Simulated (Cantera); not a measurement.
A perfectly stirred reactor is fed with C2H4 : O2 : N2 = 0.006 : 0.0067 : 1 (molar parts), equivalence ratio 2.7, at 101000 Pa; it is held at 1173 K, and followed from long to short residence time.

Cantera simulation using GRI-Mech 3.0 (53 species, 325 reactions); the numbers are that mechanism's predictions, not measurements. GRI-Mech 3.0 was tuned for natural gas; its chemistry of ethylene as a main component is partial and can be far from experiment.

### Question
Predict: x(C2H4) at τ = 0.530 s; x(O2) at τ = 0.530 s; x(CH2CO) at τ = 0.530 s; x(CH2O) at τ = 0.530 s; x(H2O) at τ = 0.530 s; x(C2H4) at τ = 9.20 ms; x(O2) at τ = 9.20 ms; x(CH2CO) at τ = 9.20 ms; x(CH2O) at τ = 9.20 ms; x(H2O) at τ = 9.20 ms.

### Answer
- x(C2H4) at τ = 0.530 s: 0.000887
- x(O2) at τ = 0.530 s: 0.000679
- x(CH2CO) at τ = 0.530 s: 4.53e-5
- x(CH2O) at τ = 0.530 s: 8.80e-6
- x(H2O) at τ = 0.530 s: 0.00334
- x(C2H4) at τ = 9.20 ms: 0.00302
- x(O2) at τ = 9.20 ms: 0.00334
- x(CH2CO) at τ = 9.20 ms: 0.000214
- x(CH2O) at τ = 9.20 ms: 7.16e-5
- x(H2O) at τ = 9.20 ms: 0.00195
